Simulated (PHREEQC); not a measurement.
PHREEQC input (Pitzer model, pitzer.dat):

```
SOLUTION 1
  temp 25
  units mol/kgw
  pH 7 charge
  Cl 0.104
  Ca 0.052
  S(6) 0.0021
  Na 0.0042
  Si 0.0017
END
```

Output (species under 1e-08 mol/kgw left out):

```
Initial solution 1.

-----------------------------Solution composition------------------------------

	Elements           Molality       Moles

	Ca                5.200e-02   5.200e-02
	Cl                1.040e-01   1.040e-01
	Na                4.200e-03   4.200e-03
	S(6)              2.100e-03   2.100e-03
	Si                1.700e-03   1.700e-03

----------------------------Description of solution----------------------------

                                       pH  =   6.251      Charge balance
                                       pe  =   4.000
    Specific Conductance (µS/cm,  25°C)  = 10748
                        Density (g/cm³)  =   1.00212
                               Volume (L)  =   1.00410
                        Activity of water  =   0.997
                 Ionic strength (mol/kgw)  =   1.623e-01
                       Mass of water (kg)  =   1.000e+00
                 Total alkalinity (eq/kg)  =   1.453e-17
                       Temperature (°C)  =  25.00
                  Electrical balance (eq)  =  -4.568e-12
 Percent error, 100*(Cat-|An|)/(Cat+|An|)  =  -0.00
                               Iterations  =   8
                         Gamma iterations  =   3
                      Osmotic coefficient  =   0.86013
                         Density of water  =   0.99704
                                  Total H  = 1.110192e+02
                                  Total O  = 5.552142e+01

----------------------------Distribution of species----------------------------

                                                    MacInnes  MacInnes
                                MacInnes       Log       Log       Log    mole V
   Species          Molality    Activity  Molality  Activity     Gamma  cm³/mol

   H+              7.183e-07   5.605e-07    -6.144    -6.251    -0.108      0.00
   OH-             3.049e-08   1.801e-08    -7.516    -7.744    -0.229     -3.58
   H2O             5.551e+01   9.975e-01     1.744    -0.001     0.000     18.07
Ca            5.200e-02
   Ca+2            5.200e-02   1.749e-02    -1.284    -1.757    -0.473    -17.28
Cl            1.040e-01
   Cl-             1.040e-01   7.617e-02    -0.983    -1.118    -0.135     18.42
Na            4.200e-03
   Na+             4.200e-03   3.209e-03    -2.377    -2.494    -0.117     -0.99
S(6)          2.100e-03
   SO4-2           2.100e-03   3.112e-04    -2.678    -3.507    -0.829     16.27
   HSO4-           2.148e-08   1.662e-08    -7.668    -7.779    -0.111     40.61
Si            1.700e-03
   H4SiO4          1.699e-03   1.742e-03    -2.770    -2.759     0.011     52.08
   H3SiO4-         7.092e-07   4.583e-07    -6.149    -6.339    -0.190     28.32

------------------------------Saturation indices-------------------------------

  Phase               SI** log IAP   log K(298 K,   1 atm)

  Chalcedony        0.79     -2.76   -3.55  SiO2
  Glauberite       -8.41    -13.76   -5.35  Na2Ca(SO4)2
  Gypsum           -0.67     -5.27   -4.60  CaSO4:2H2O
  H2O(g)           -1.50     -0.00    1.50  H2O
  Halite           -5.19     -3.61    1.58  NaCl
  Mirabilite       -7.27     -8.51   -1.24  Na2SO4:10H2O
  Portlandite     -12.06    -17.25   -5.19  Ca(OH)2
  Quartz            1.22     -2.76   -3.98  SiO2
  SiO2(a)          -0.10     -2.76   -2.66  SiO2
  Thenardite       -8.19     -8.49   -0.30  Na2SO4

**For a gas, SI = log10(fugacity). Fugacity = pressure * phi / 1 atm.
  For ideal gases, phi = 1.
```

This is a speciation only: nothing precipitates in the calculation. Rows of some solids may be left out of the saturation table. The pe isn't typed and stays at its default of 4, so the indices of metals, sulfur and redox gases mean little.
